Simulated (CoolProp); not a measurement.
CF3OCH3 (HFE-143m) at several states: fugacity coefficient from the reference equation and from simpler models built on Tc = 377.9 K, pc = 3645 kPa, ω = 0.289; each cubic takes its own stable root.

Values from CoolProp's reference Helmholtz-energy equation of state, Akasaka 2012.

```
T (K)  p (kPa)          phase  reference  van der Waals  Soave-Redlich-Kwong  Peng-Robinson
-----  -------  -------------  ---------  -------------  -------------------  -------------
380       7200  supercritical     0.3880         0.4509               0.4195         0.3974
282.8      207            gas     0.9402         0.9667               0.9520         0.9493
281        265            gas     0.9217         0.9568               0.9374         0.9341
319.9      875            gas     0.8416         0.8943               0.8610         0.8519
378.5      115            gas     0.9884         0.9907               0.9893         0.9881
417.8       56            gas     0.9960         0.9964               0.9963         0.9958
```
